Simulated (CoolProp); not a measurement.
R1234yf at 293.15 K and 0.149 MPa flows at 11 m/s in a round tube of 6 mm bore and 45 µm roughness, fully developed (64/Re and Nu = 3.66 if laminar; Colebrook and Gnielinski if turbulent). Each further row changes one setting.

Values from CoolProp's reference Helmholtz-energy equation of state, Lemmon 2022.

```tsv
case	Reynolds number	Darcy friction factor	pressure drop (Pa/m)	heat-transfer coefficient (W/(m² K))	mass flow (kg/h)
as stated	39100	0.0362	2640	354	8.09
velocity 22 m/s	78300	0.0354	10300	700	16.2
diameter 12 mm	78300	0.0293	1070	287	32.3
```

Viscosity comes from a separate model (Bell 2016), an estimate that may be off by 10 % or more. Thermal conductivity comes from a separate model (Perkins 2011).
